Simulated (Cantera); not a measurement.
Feed: 1 mol Ti, 280 mol H₂, 25 mol N₂, equilibrated at 1723 K and 2300 Pa.

Method: chemical equilibrium by Gibbs-energy minimisation in Cantera with the NASA 1993 tables (ideal gas, pure condensed phases). Candidate condensed phases: Ti, TiN; 10 gas species. TiN: taken at fixed stoichiometry. Rates play no part.

Base state: H₂ 0.918, N₂ 0.0804, H 0.00115 (mole fractions); condensed: TiN(s).

**Question.** What changes in the equilibrium state with this change: Ti replaced by Ti(NMe₂)₄?

**Answer.** 
```csv
species,before,after
H₂,0.918,0.914
N₂,0.0804,0.0840
H,0.00115,0.00115
HCN,0,0.00115
C₂H₂ (acetylene),0,8.27e-5
HNC,0,3.64e-5
"TiN(s), mol",1.00,0
"C(graphite), mol",0,6.56
"TiC(s), mol",0,1.00
```
The feed counts by its element totals alone. TiC: taken at fixed stoichiometry. Further candidate phases: C, C₆H₆, C₇H₈, C₈H₁₈, TiC.
